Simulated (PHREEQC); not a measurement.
2.7 mol of Quartz (SiO2) reacts with 1 kg of water at 25 °C by the database's rate law, with 0.99 m² per mol, salt factor 1. Oxygen alone is held at its pressure in air (log pO2 = -0.68). No CO2 enters from the air. No other solid was allowed to form.

Base run: PHREEQC, ion-association model, phreeqc.dat. Each further column changes one thing. The table gives dissolved Si (mol/kgw).

```json
[
 {"time (s)": "7000", "base": "3.80e-10", "surface area ten times larger": "3.80e-9", "temperature from 25 to 40 °C": "2.16e-9"},
 {"time (s)": "17600", "base": "9.56e-10", "surface area ten times larger": "9.56e-9", "temperature from 25 to 40 °C": "5.44e-9"},
 {"time (s)": "44200", "base": "2.40e-9", "surface area ten times larger": "2.40e-8", "temperature from 25 to 40 °C": "1.37e-8"},
 {"time (s)": "111000", "base": "6.03e-9", "surface area ten times larger": "6.03e-8", "temperature from 25 to 40 °C": "3.43e-8"},
 {"time (s)": "442000", "base": "2.40e-8", "surface area ten times larger": "2.40e-7", "temperature from 25 to 40 °C": "1.37e-7"},
 {"time (s)": "1110000", "base": "6.03e-8", "surface area ten times larger": "6.01e-7", "temperature from 25 to 40 °C": "3.43e-7"},
 {"time (s)": "2790000", "base": "1.51e-7", "surface area ten times larger": "1.50e-6", "temperature from 25 to 40 °C": "8.60e-7"},
 {"time (s)": "7000000", "base": "3.79e-7", "surface area ten times larger": "3.73e-6", "temperature from 25 to 40 °C": "2.15e-6"}
]
```

 Constants without temperature data keep their 25 °C values here.
